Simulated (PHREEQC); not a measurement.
PHREEQC input (ion-association model, phreeqc.dat):

```
SOLUTION 1
  temp 25
  units mol/kgw
  pH 7 charge
  S(6) 0.29026
  Zn 0.00026
  Cl 9.2e-05
  Cu(2) 4.6e-05
END
```

Output (species under 1e-12 mol/kgw left out):

```
Initial solution 1.

-----------------------------Solution composition------------------------------

	Elements           Molality       Moles

	Cl                9.200e-05   9.200e-05
	Cu(2)             4.600e-05   4.600e-05
	S(6)              2.903e-01   2.903e-01
	Zn                2.600e-04   2.600e-04

----------------------------Description of solution----------------------------

                                       pH  =   0.601      Charge balance
                                       pe  =   4.000
    Specific Conductance (µS/cm,  25°C)  = 96243
                        Density (g/cm³)  =   1.01429
                               Volume (L)  =   1.01400
                        Activity of water  =   0.990
                 Ionic strength (mol/kgw)  =   3.562e-01
                       Mass of water (kg)  =   1.000e+00
                 Total alkalinity (eq/kg)  =  -5.800e-01
                       Temperature (°C)  =  25.00
                  Electrical balance (eq)  =   1.456e-12
 Percent error, 100*(Cat-|An|)/(Cat+|An|)  =   0.00
                               Iterations  =  10
                                  Total H  = 1.115924e+02
                                  Total O  = 5.666726e+01

----------------------------Distribution of species----------------------------

                                               Log       Log       Log    mole V
   Species          Molality    Activity  Molality  Activity     Gamma  cm³/mol

   H+              3.227e-01   2.505e-01    -0.491    -0.601    -0.110      0.00
   H2O             5.551e+01   9.896e-01     1.744    -0.005     0.000     18.07
Cl            9.200e-05
   Cl-             9.199e-05   6.194e-05    -4.036    -4.208    -0.172     18.59
   ZnCl+           1.038e-08   7.007e-09    -7.984    -8.154    -0.171    -14.88
   CuCl+           2.236e-09   1.510e-09    -8.650    -8.821    -0.171      1.40
Cu(2)         4.600e-05
   Cu+2            3.284e-05   9.056e-06    -4.484    -5.043    -0.559    -25.57
   CuSO4           1.315e-05   1.428e-05    -4.881    -4.845     0.036     13.09
   CuCl+           2.236e-09   1.510e-09    -8.650    -8.821    -0.171      1.40
S(6)          2.903e-01
   HSO4-           2.573e-01   1.880e-01    -0.590    -0.726    -0.136     40.78
   SO4-2           3.288e-02   7.722e-03    -1.483    -2.112    -0.629     16.65
   ZnSO4           7.010e-05   7.609e-05    -4.154    -4.119     0.036     21.71
   Zn(SO4)2-2      1.673e-05   4.776e-06    -4.776    -5.321    -0.544     -8.36
   CuSO4           1.315e-05   1.428e-05    -4.881    -4.845     0.036     13.09
Zn            2.600e-04
   Zn+2            1.732e-04   4.203e-05    -3.762    -4.376    -0.615    -24.31
   ZnSO4           7.010e-05   7.609e-05    -4.154    -4.119     0.036     21.71
   Zn(SO4)2-2      1.673e-05   4.776e-06    -4.776    -5.321    -0.544     -8.36
   ZnCl+           1.038e-08   7.007e-09    -7.984    -8.154    -0.171    -14.88

------------------------------Saturation indices-------------------------------

  Phase               SI** log IAP   log K(298 K,   1 atm)

  H2(g)            -9.25    -12.35   -3.10  H2
  H2O(g)           -1.51     -0.00    1.50  H2O
  O2(g)           -64.79    -67.68   -2.89  O2
  Zn(OH)2(e)      -14.68     -3.18   11.50  Zn(OH)2

**For a gas, SI = log10(fugacity). Fugacity = pressure * phi / 1 atm.
  For ideal gases, phi = 1.
```

No solid was allowed to form. Rows of some solids may be left out of the saturation table. The pe isn't typed and stays at its default of 4, so the indices of metals, sulfur and redox gases mean little.
